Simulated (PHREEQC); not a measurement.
Solution A (0.014 mol TMAH, 0.00011 mol H4SiO4 and 0.0038 mol K2CO3 per kg of water) is mixed with solution B (7.6 mmol/kgw H2SO4, 0.086 mmol/kgw Li2SO4 and 0.072 mmol/kgw Na2SO4) at 25 °C; shares are by mass of water, 1 kg in all. Oxygen is held at 0.21 atm. The system is closed to CO2. Precipitation was switched off in this run.

Computed with PHREEQC (ion-association model, wateq4f.dat).

```json
[
 {"share of solution B": "0", "pH": "12.07", "CO3-2 (mol/kgw)": "0.00376", "H3SiO4- (mol/kgw)": "9.74e-5", "SO4-2 (mol/kgw)": "0"},
 {"share of solution B": "0.1", "pH": "11.98", "CO3-2 (mol/kgw)": "___", "H3SiO4- (mol/kgw)": "8.97e-5", "SO4-2 (mol/kgw)": "0.000756"},
 {"share of solution B": "0.2", "pH": "11.85", "CO3-2 (mol/kgw)": "0.00298", "H3SiO4- (mol/kgw)": "8.15e-5", "SO4-2 (mol/kgw)": "0.00151"},
 {"share of solution B": "0.3", "pH": "11.66", "CO3-2 (mol/kgw)": "___", "H3SiO4- (mol/kgw)": "7.27e-5", "SO4-2 (mol/kgw)": "0.00228"},
 {"share of solution B": "0.4", "pH": "___", "CO3-2 (mol/kgw)": "0.00213", "H3SiO4- (mol/kgw)": "6.29e-5", "SO4-2 (mol/kgw)": "0.00305"},
 {"share of solution B": "0.5", "pH": "___", "CO3-2 (mol/kgw)": "0.00105", "H3SiO4- (mol/kgw)": "4.15e-5", "SO4-2 (mol/kgw)": "0.00382"},
 {"share of solution B": "0.6", "pH": "3.47", "CO3-2 (mol/kgw)": "4.32e-13", "H3SiO4- (mol/kgw)": "2.15e-11", "SO4-2 (mol/kgw)": "0.00449"},
 {"share of solution B": "0.7", "pH": "2.53", "CO3-2 (mol/kgw)": "0", "H3SiO4- (mol/kgw)": "1.88e-12", "SO4-2 (mol/kgw)": "0.00448"},
 {"share of solution B": "0.8", "pH": "___", "CO3-2 (mol/kgw)": "0", "H3SiO4- (mol/kgw)": "6.66e-13", "SO4-2 (mol/kgw)": "0.00449"},
 {"share of solution B": "0.9", "pH": "2.09", "CO3-2 (mol/kgw)": "0", "H3SiO4- (mol/kgw)": "2.27e-13", "SO4-2 (mol/kgw)": "___"},
 {"share of solution B": "1", "pH": "1.97", "CO3-2 (mol/kgw)": "0", "H3SiO4- (mol/kgw)": "0", "SO4-2 (mol/kgw)": "0.00452"}
]
```

### Question
Some entries are withheld; supply them.

### Answer

- 0.1, CO3-2 (mol/kgw): 0.00337
- 0.3, CO3-2 (mol/kgw): 0.00258
- 0.4, pH: 11.32
- 0.5, pH: 10.26
- 0.8, pH: 2.26
- 0.9, SO4-2 (mol/kgw): 0.00450

(CH3)4N+ isn't in the database: it is added as a free cation with an ion size of 4 Å.
